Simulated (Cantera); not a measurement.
A closed system holds: 1 mol Al2O3, a varied amount of MgO, 1.1 mol O2, at 1673 K and 1.33 mbar.

Method: chemical equilibrium by Gibbs-energy minimisation in Cantera with the NASA 1993 tables (ideal gas, pure condensed phases). Candidate condensed phases: Al, Al2O3, Mg, MgAl2O4, MgO; 12 gas species. Mutual solubility and eutectic melting of coexisting phases are not modelled. Condensed phases not in the tables: alloys, solid solutions and most ternary compounds. Equilibrium is a limit: real reactors are often held back by kinetics, nucleation or transport.

x: gas mole fraction; n: condensed amount in mol.

| n(MgO) (mol) | x O2 | x O | x Mg | x MgO | n Al2O3(s) | n MgAl2O4(s) | n MgO(s) |
|---|---|---|---|---|---|---|---|
| 0.19 | 0.999 | 0.000915 | 9.31e-10 | 3.81e-10 | 0.810 | 0.190 | 0 |
| 0.25 | 0.999 | 0.000915 | 9.31e-10 | 3.81e-10 | ___ | 0.250 | 0 |
| 0.33 | 0.999 | 0.000915 | 9.31e-10 | 3.81e-10 | ___ | 0.330 | 0 |
| 0.44 | 0.999 | 0.000915 | 9.31e-10 | 3.81e-10 | ___ | 0.440 | 0 |
| 0.58 | 0.999 | 0.000915 | 9.31e-10 | 3.81e-10 | ___ | 0.580 | 0 |
| 0.76 | 0.999 | 0.000915 | 9.31e-10 | 3.81e-10 | ___ | 0.760 | 0 |
| 1 | 0.999 | 0.000915 | 9.31e-10 | 3.81e-10 | 0 | 1.00 | 0 |
| 1.3 | 0.999 | 0.000915 | 1.70e-8 | 6.98e-9 | 0 | 1.00 | 0.300 |
| 1.8 | 0.999 | 0.000915 | 1.70e-8 | 6.98e-9 | 0 | 1.00 | 0.800 |
| 2.3 | 0.999 | 0.000915 | 1.70e-8 | 6.98e-9 | 0 | 1.00 | 1.30 |

Task: What belongs in the gaps?

Result: 
- 0.25, n Al2O3(s): 0.750
- 0.33, n Al2O3(s): 0.670
- 0.44, n Al2O3(s): 0.560
- 0.58, n Al2O3(s): 0.420
- 0.76, n Al2O3(s): 0.240
